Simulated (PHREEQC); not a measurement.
PHREEQC input (ion-association model, wateq4f.dat):

```
SOLUTION 1
  temp 50
  units mol/kgw
  pH 7 charge
  S(6) 0.5671
  Ni 0.54
  Cl 0.00142
  Ca 0.00071
  Na 0.05
END
```

Output:

```
Initial solution 1.

-----------------------------Solution composition------------------------------

	Elements           Molality       Moles

	Ca                7.100e-04   7.100e-04
	Cl                1.420e-03   1.420e-03
	Na                5.000e-02   5.000e-02
	Ni                5.400e-01   5.400e-01
	S(6)              5.671e-01   5.671e-01

----------------------------Description of solution----------------------------

                                       pH  =   3.382      Charge balance
                                       pe  =   4.000
                        Activity of water  =   0.987
                 Ionic strength (mol/kgw)  =   7.876e-01
                       Mass of water (kg)  =   1.000e+00
                 Total alkalinity (eq/kg)  =  -4.200e-03
                       Temperature (°C)  =  50.00
                  Electrical balance (eq)  =   0.000e+00
 Percent error, 100*(Cat-|An|)/(Cat+|An|)  =   0.00
                               Iterations  =  13
                                  Total H  = 1.110166e+02
                                  Total O  = 5.777462e+01

----------------------------Distribution of species----------------------------

                                               Log       Log       Log    mole V
   Species          Molality    Activity  Molality  Activity     Gamma  cm³/mol

   H+              5.590e-04   4.147e-04    -3.253    -3.382    -0.130      0.00
   OH-             2.161e-10   1.263e-10    -9.665    -9.899    -0.233     (0)
   H2O             5.551e+01   9.865e-01     1.744    -0.006     0.000     18.23
Ca            7.100e-04
   CaSO4           4.228e-04   5.069e-04    -3.374    -3.295     0.079     (0)
   Ca+2            2.848e-04   6.577e-05    -3.546    -4.182    -0.636     (0)
   CaHSO4+         2.400e-06   1.800e-06    -5.620    -5.745    -0.125     (0)
   CaOH+           3.851e-14   2.597e-14   -13.414   -13.586    -0.171     (0)
Cl            1.420e-03
   Cl-             1.272e-03   7.639e-04    -2.895    -3.117    -0.222     (0)
   NiCl+           1.474e-04   1.105e-04    -3.832    -3.957    -0.125     (0)
   NiCl2           2.557e-07   3.065e-07    -6.592    -6.514     0.079     (0)
H(0)          1.614e-18
   H2              8.071e-19   9.676e-19   -18.093   -18.014     0.079     (0)
Na            5.000e-02
   Na+             4.198e-02   2.914e-02    -1.377    -1.535    -0.158     (0)
   NaSO4-          8.022e-03   5.265e-03    -2.096    -2.279    -0.183     (0)
Ni            5.400e-01
   NiSO4           3.558e-01   4.265e-01    -0.449    -0.370     0.079     (0)
   Ni+2            1.822e-01   5.760e-02    -0.739    -1.240    -0.500     (0)
   Ni(SO4)2-2      1.850e-03   5.849e-04    -2.733    -3.233    -0.500     (0)
   NiCl+           1.474e-04   1.105e-04    -3.832    -3.957    -0.125     (0)
   NiCl2           2.557e-07   3.065e-07    -6.592    -6.514     0.079     (0)
   NiOH+           1.277e-07   9.574e-08    -6.894    -7.019    -0.125     (0)
   Ni(OH)2         2.719e-14   3.260e-14   -13.566   -13.487     0.079     (0)
   Ni(OH)3-        1.034e-21   7.755e-22   -20.985   -21.110    -0.125     (0)
O(0)          0.000e+00
   O2              0.000e+00   0.000e+00   -48.998   -48.919     0.079     (0)
S(6)          5.671e-01
   NiSO4           3.558e-01   4.265e-01    -0.449    -0.370     0.079     (0)
   SO4-2           1.955e-01   3.114e-02    -0.709    -1.507    -0.798     (0)
   NaSO4-          8.022e-03   5.265e-03    -2.096    -2.279    -0.183     (0)
   HSO4-           3.639e-03   2.276e-03    -2.439    -2.643    -0.204     (0)
   Ni(SO4)2-2      1.850e-03   5.849e-04    -2.733    -3.233    -0.500     (0)
   CaSO4           4.228e-04   5.069e-04    -3.374    -3.295     0.079     (0)
   CaHSO4+         2.400e-06   1.800e-06    -5.620    -5.745    -0.125     (0)

------------------------------Saturation indices-------------------------------

  Phase               SI** log IAP   log K(323 K,   1 atm)

  Bunsenite        -5.57      5.52   11.09  NiO
  Gypsum           -1.08     -5.70   -4.62  CaSO4:2H2O
  H2(g)           -14.76    -18.01   -3.25  H2
  H2O(g)           -0.92     -0.01    0.91  H2O
  Halite           -6.29     -4.65    1.63  NaCl
  Mirabilite       -4.60     -4.64   -0.04  Na2SO4:10H2O
  Morenosite       -0.59     -2.79   -2.19  NiSO4:7H2O
  Ni(OH)2          -7.01      5.51   12.53  Ni(OH)2
  Ni4(OH)6SO4     -18.21     13.79   32.00  Ni4(OH)6SO4
  O2(g)           -45.89    -48.92   -3.03  O2
  Portlandite     -18.47      2.57   21.04  Ca(OH)2
  Retgersite       -0.80     -2.78   -1.98  NiSO4:6H2O
  Thenardite       -4.37     -4.58   -0.21  Na2SO4

**For a gas, SI = log10(fugacity). Fugacity = pressure * phi / 1 atm.
  For ideal gases, phi = 1.
```

Precipitation was switched off in this run. Ionic strength above about 0.7 mol/kgw puts this run outside the model's range. Constants without temperature data keep their 25 °C values here. Rows of some solids may be left out of the saturation table. The pe isn't typed and stays at its default of 4, so the indices of metals, sulfur and redox gases mean little. Solids whose constants lack an enthalpy keep their 25 °C log K in the table.
